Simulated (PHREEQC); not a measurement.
PHREEQC input (ion-association model, phreeqc.dat):

```
SOLUTION 1
  temp 25
  pressure 300
  units mol/kgw
  pH 7 charge
  S(6) 0.0467
  Fe(2) 0.032
  Mg 0.0037
END
```

Output (species under 1e-10 mol/kgw left out):

```
Initial solution 1.

-----------------------------Solution composition------------------------------

	Elements           Molality       Moles

	Fe(2)             3.200e-02   3.200e-02
	Mg                3.700e-03   3.700e-03
	S(6)              4.670e-02   4.670e-02

----------------------------Description of solution----------------------------

                                       pH  =   1.995      Charge balance
                                       pe  =   4.000
    Specific Conductance (µS/cm,  25°C)  = 8477
                        Density (g/cm³)  =   1.01624
                               Volume (L)  =   0.99031
                        Activity of water  =   0.999
                 Ionic strength (mol/kgw)  =   1.076e-01
                       Mass of water (kg)  =   1.000e+00
                 Total alkalinity (eq/kg)  =  -2.200e-02
                       Temperature (°C)  =  25.00
                           Pressure (atm)  = 300.00
                  Electrical balance (eq)  =   6.478e-12
 Percent error, 100*(Cat-|An|)/(Cat+|An|)  =   0.00
                               Iterations  =   9
                                  Total H  = 1.110344e+02
                                  Total O  = 5.569302e+01

----------------------------Distribution of species----------------------------

                                               Log       Log       Log    mole V
   Species          Molality    Activity  Molality  Activity     Gamma  cm³/mol

   H+              1.227e-02   1.012e-02    -1.911    -1.995    -0.084      0.00
   H2O             5.551e+01   9.986e-01     1.744    -0.001     0.000     17.83
Fe(2)         3.200e-02
   Fe+2            2.086e-02   8.288e-03    -1.681    -2.082    -0.401    -19.25
   FeSO4           1.004e-02   1.029e-02    -1.998    -1.988     0.011     18.97
   FeHSO4+         1.106e-03   8.629e-04    -2.956    -3.064    -0.108     (0)
   FeOH+           3.254e-10   2.543e-10    -9.488    -9.595    -0.107     (0)
Mg            3.700e-03
   Mg+2            2.109e-03   8.538e-04    -2.676    -3.069    -0.393    -18.92
   MgSO4           1.591e-03   1.631e-03    -2.798    -2.788     0.011      6.65
S(6)          4.670e-02
   SO4-2           2.534e-02   9.348e-03    -1.596    -2.029    -0.433     14.33
   FeSO4           1.004e-02   1.029e-02    -1.998    -1.988     0.011     18.97
   HSO4-           8.623e-03   6.725e-03    -2.064    -2.172    -0.108     39.93
   MgSO4           1.591e-03   1.631e-03    -2.798    -2.788     0.011      6.65
   FeHSO4+         1.106e-03   8.629e-04    -2.956    -3.064    -0.108     (0)

------------------------------Saturation indices-------------------------------

  Phase               SI** log IAP   log K(298 K, 300 atm)

  H2(g)           -12.04    -15.29   -3.25  H2
  H2O(g)           -1.41     -0.00    1.41  H2O
  Melanterite      -1.27     -4.12   -2.85  FeSO4:7H2O
  O2(g)           -59.02    -62.07   -3.05  O2

**For a gas, SI = log10(fugacity). Fugacity = pressure * phi / 1 atm.
  For ideal gases, phi = 1.
```

No solid was allowed to form. Species that the database lacks are ignored. Under pressure, the constants of complexes without a molar volume in the database are unreliable. Rows of some solids may be left out of the saturation table. The pe isn't typed and stays at its default of 4, so the indices of metals, sulfur and redox gases mean little. Solids without a molar volume get a wrong pressure term in the table.
